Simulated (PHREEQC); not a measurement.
**Brine: speciation**

Consider water at 25 °C with 3.9 mol/kgw LiBr, 0.0021 mol/kgw Na2B4O7 and 0.0012 mol/kgw H4SiO4. Closed to the air; pH follows from the charge balance.

Model: Pitzer model, pitzer.dat, run in PHREEQC.

Each row changes one thing in this solution. No solid was allowed to form.

```json
[
 {"case": "as made", "pH": "8.33", "B(OH)3 (mol/kgw)": "0.00471", "B(OH)4- (mol/kgw)": "0.00365", "H4SiO4 (mol/kgw)": "0.000684", "H3SiO4- (mol/kgw)": "0.000515", "B3O3(OH)4- (mol/kgw)": "8.04e-6", "SI of SiO2(a) (SiO2)": "+0.17", "SI of Boric_acid,s (B(OH)3)": "-2.30"},
 {"case": "temperature from 25 to 20 °C", "pH": "…", "B(OH)3 (mol/kgw)": "0.00466", "B(OH)4- (mol/kgw)": "0.00370", "H4SiO4 (mol/kgw)": "0.000729", "H3SiO4- (mol/kgw)": "…", "B3O3(OH)4- (mol/kgw)": "8.00e-6", "SI of SiO2(a) (SiO2)": "+0.24", "SI of Boric_acid,s (B(OH)3)": "-2.30"},
 {"case": "Na2B4O7 from 0.0021 to 0.00105 mol/kgw", "pH": "8.24", "B(OH)3 (mol/kgw)": "0.00257", "B(OH)4- (mol/kgw)": "0.00163", "H4SiO4 (mol/kgw)": "0.000743", "H3SiO4- (mol/kgw)": "0.000456", "B3O3(OH)4- (mol/kgw)": "1.06e-6", "SI of SiO2(a) (SiO2)": "+0.21", "SI of Boric_acid,s (B(OH)3)": "-2.56"},
 {"case": "LiBr replaced by CaBr2 at the same molality", "pH": "5.29", "B(OH)3 (mol/kgw)": "0.00421", "B(OH)4- (mol/kgw)": "7.29e-6", "H4SiO4 (mol/kgw)": "0.00119", "H3SiO4- (mol/kgw)": "5.61e-6", "B3O3(OH)4- (mol/kgw)": "3.02e-8", "SI of SiO2(a) (SiO2)": "+0.98", "SI of Boric_acid,s (B(OH)3)": "-2.35"}
]
```

Q: Fill in the missing entries.

A: 
- temperature from 25 to 20 °C, pH: 8.34
- temperature from 25 to 20 °C, H3SiO4- (mol/kgw): 0.000470

Some of these states are supersaturated (in SiO2(a), for instance). In brines, pH and single-ion activities rest on the MacInnes convention.
